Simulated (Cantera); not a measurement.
Input: 1 mol CF4, 0.18 mol HCl, at 3152 °C and 1.00 Torr.

Method: chemical equilibrium by Gibbs-energy minimisation in Cantera with the NASA 1993 tables (ideal gas, pure condensed phases). Candidate condensed phases: C, C6H6, C7H8, C8H18; 118 gas species. The numbers say what is thermodynamically allowed, not how fast it happens.

Base state: F 0.764, C 0.124, Cl 0.0356, H 0.0266, CF 0.0180, C2 0.0121, C3 0.0104, HF 0.00902 (mole fractions); condensed: gas only.

**Question.** What changes in the equilibrium state with this change: pressure from 1.00 Torr to 90.0 Torr?

**Answer.** 
| species | before | after |
|---|---|---|
| F | 0.764 | 0.735 |
| CF | 0.0180 | 0.105 |
| Cl | 0.0356 | 0.0428 |
| C | 0.124 | 0.00833 |
| CF2 | 7.08e-5 | 0.0356 |
| H | 0.0266 | 0.00141 |
| HF | 0.00902 | 0.0414 |
| C2 | 0.0121 | 0.00490 |
| C3 | 0.0104 | 0.0255 |
| CF3 | 1.77e-9 | 7.69e-5 |
| C2F2 | 1.09e-8 | 3.30e-5 |
The tables' values for CCl are old estimates; treat these amounts as uncertain.
